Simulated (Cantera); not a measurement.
A Cantera script and what it prints.

```python
import numpy as np
import cantera as ct

gas_names = """
    C CF CF2 CF3 CF4 CH CHF3 CH2 CH2F2 CH3 CH3F CH4 C2 C2F2 C2F4 C2H C2HF C2H2,acetylene C2H2,vinylidene
    C2H3,vinyl C2H4 C2H5 C2H6 C3 C3H3,propargyl C3H4,allene C3H4,propyne C3H4,cyclo- C3H5,allyl
    C3H6,propylene C3H6,cyclo- C3H7,n-propyl C3H7,i-propyl C3H8 C4 C4H2 C4H4,1,3-cyclo- C4H6,butadiene
    C4H6,2-butyne C4H6,cyclo- C4H8,1-butene C4H8,cis2-buten C4H8,tr2-butene C4H8,isobutene C4H8,cyclo-
    C4H9,n-butyl C4H9,i-butyl C4H9,s-butyl C4H9,t-butyl C4H10,isobutane C4H10,n-butane C5 C5H6,1,3cyclo-
    C5H8,cyclo- C5H10,1-pentene C5H10,cyclo- C5H11,pentyl C5H11,t-pentyl C5H12,n-pentane C5H12,i-pentane
    CH3C(CH3)2CH3 C6H2 C6H5,phenyl C6H6 C6H10,cyclo- C6H12,1-hexene C6H12,cyclo- C6H13,n-hexyl
    C7H7,benzyl C7H8 C7H14,1-heptene C7H15,n-heptyl C7H16,n-heptane C8H8,styrene C8H10,ethylbenz
    C8H16,1-octene C8H17,n-octyl C8H18,isooctane C8H18,n-octane C9H19,n-nonyl C10H8,naphthale
    C10H21,n-decyl C12H9,o-bipheny C12H10,bipheny F F2 H HF H2 H2F2 H3F3 H4F4 H5F5 H6F6 H7F7
""".split()
cond_names = """
    C(gr) C6H6(L) C7H8(L) C8H18(L),n-octa
""".split()


def load(file, names, dense=False):
    # The tables refer to 1 bar. Condensed volumes are neglected.
    table = {s.name: s for s in ct.Species.list_from_file(file)}
    out = []
    for n in names:
        d = dict(table[n].input_data)
        d["thermo"] = dict(d["thermo"], **{"reference-pressure": 1e5})
        if dense:
            d["equation-of-state"] = {"model": "constant-volume", "density": "1e6 g/cm^3"}
        out.append(ct.Species.from_dict(d))
    return out


gas = ct.Solution(thermo="ideal-gas", species=load("nasa_gas.yaml", gas_names))
cond = {s.name: ct.Solution(thermo="fixed-stoichiometry", species=[s], name=s.name)
        for s in load("nasa_condensed.yaml", cond_names, dense=True)}
atoms = {
    'CH3F': {'C': 1, 'H': 3, 'F': 1},
    'CH4': {'C': 1, 'H': 4},
}
top_T = {'C(gr)': 4500}  # K; cautious upper limits of use, not melting points


def equilibrate(T, P, feed):
    n = {}
    for name, mol in feed.items():
        for a, k in atoms[name].items():
            n[a] = n.get(a, 0.0) + k * mol
    gas.TPX = T, P, n
    mass = sum(n.values()) * gas.mean_molecular_weight
    gas.equilibrate("TP")
    valid = [c for c in cond.values() if c.min_temp <= T <= top_T.get(c.name, c.max_temp)]
    mix = ct.Mixture([(gas, mass / gas.mean_molecular_weight)] + [(c, 0.0) for c in valid])
    mix.T, mix.P = T, P
    mix.equilibrate("TP", solver="vcs", rtol=1e-11, max_steps=5000)
    return mix


results = []
feed = {'CH3F': 1, 'CH4': 0.049}  # mol
T = 2775  # K
for P in [1, 5.2, 27, 140, 720, 3700, 19000, 100000]:
    mix = equilibrate(T, P, feed)
    results.append((T, P, feed, dict(zip(mix.species_names, mix.species_moles))))

top = {s: max(r[3][s] / sum(r[3][g] for g in gas_names) for r in results) for s in gas_names}
cols = sorted((s for s in top if top[s] > 0.0001), key=lambda s: -top[s])[:8]
seen = [c for c in cond_names if any(r[3].get(c, 0) > 1e-12 for r in results)]
print("log10 of partial pressures in bar; condensed amounts in mol")
print(f"{'P/Pa':>10s}" + "".join(f"{s[:9]:>10s}" for s in cols + seen))
for T, P, feed, n in results:
    ng = sum(n[g] for g in gas_names)
    print(f"{P:10.4g}" + "".join(f"{np.log10(max(n[s] / ng * P / 1e5, 1e-99)):10.3f}" for s in cols)
          + "".join(f"{n.get(c, 0):10.4g}" for c in seen))
```

It prints:

```
log10 of partial pressures in bar; condensed amounts in mol
      P/Pa         H        H2        HF         F         C        C3 C2H2,acet        C2     C(gr)
         1    -5.199    -8.146    -6.333    -5.785    -5.942    -6.559   -10.942    -6.931         0
       5.2    -4.484    -6.717    -5.127    -5.294    -5.592    -5.508    -8.812    -6.230         0
        27    -3.791    -5.331    -4.191    -5.051    -5.310    -4.663    -6.863    -5.666         0
       140    -3.102    -3.952    -3.350    -4.899    -5.301    -4.635    -5.466    -5.648    0.8449
       720    -2.538    -2.825    -2.569    -4.682    -5.301    -4.635    -4.338    -5.648    0.9763
      3700    -2.076    -1.901    -1.808    -4.383    -5.301    -4.635    -3.415    -5.648    0.9889
   1.9e+04    -1.672    -1.093    -1.069    -4.048    -5.301    -4.635    -2.607    -5.648    0.9865
     1e+05    -1.290    -0.328    -0.333    -3.695    -5.301    -4.635    -1.842    -5.648     0.984
```

Equilibrium computed with Cantera from the NASA thermochemical tables; the gas is ideal and each condensed phase is pure.
